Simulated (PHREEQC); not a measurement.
**Silver or lead bath**

Solution (25 °C): 0.0027 mol Pb(NO3)2 per kg of water. Closed to the air; pH follows from the charge balance.

Computed with PHREEQC (ion-association model, wateq4f.dat).

**Question.** Give the saturation index SI = log(IAP/K) of Litharge (PbO), Pb(OH)2 (Pb(OH)2), before anything precipitates. Which could form?

**Answer.** Litharge -5.05; Pb(OH)2 -0.48. All of them are undersaturated. (pH 5.21.)
